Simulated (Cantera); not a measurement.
# Formation from one mole of O2

Standard-state values (1 bar) from the NASA 1993 polynomials, evaluated with Cantera. Values are per mole of reaction as written; species without (g) are pure solids or liquids, kept so even where they would boil at 1 bar.

2 Ca + O2(g) = 2 CaO

| T (K) | ΔH° (kJ) | ΔS° (J/K) | ΔG° (kJ) | log10 K |
|---|---|---|---|---|
| 573 | -1267.9 | -208.5 | -1148.4 | 104.69 |
| 673 | -1267.2 | -207.3 | -1127.6 | 87.52 |
| 773 | -1268.2 | -208.8 | -1106.8 | 74.79 |
| 873 | -1267.1 | -207.5 | -1086.0 | 64.98 |
| 973 | -1266.2 | -206.5 | -1065.3 | 57.19 |

0.6667 Cr + O2(g) = 0.6667 CrO3(g)

| T (K) | ΔH° (kJ) | ΔS° (J/K) | ΔG° (kJ) | log10 K |
|---|---|---|---|---|
| 573 | -196.4 | -46.3 | -169.8 | 15.48 |
| 673 | -196.6 | -46.7 | -165.2 | 12.82 |
| 773 | -196.8 | -46.9 | -160.5 | 10.85 |
| 873 | -197.0 | -47.2 | -155.8 | 9.32 |
| 973 | -197.3 | -47.6 | -151.1 | 8.11 |

Nb + O2(g) = NbO2

```csv
T (K),ΔH° (kJ),ΔS° (J/K),ΔG° (kJ),log10 K
573,-792.5,-181.5,-688.5,62.76
673,-791.1,-179.3,-670.4,52.03
773,-789.5,-177.1,-652.6,44.10
873,-787.6,-174.8,-635.0,37.99
973,-785.3,-172.3,-617.6,33.16
```

4 Al + O2(g) = 2 Al2O(g)

```tsv
T (K)	ΔH° (kJ)	ΔS° (J/K)	ΔG° (kJ)	log10 K	condensed phases
573	-297.0	170.8	-394.8	35.99	Al(s)
673	-299.8	166.2	-411.7	31.95	Al(s)
773	-303.1	161.7	-428.1	28.93	Al(s)
873	-307.1	156.8	-444.0	26.57	Al(s)
973	-354.4	106.1	-457.6	24.57	Al(l)
```
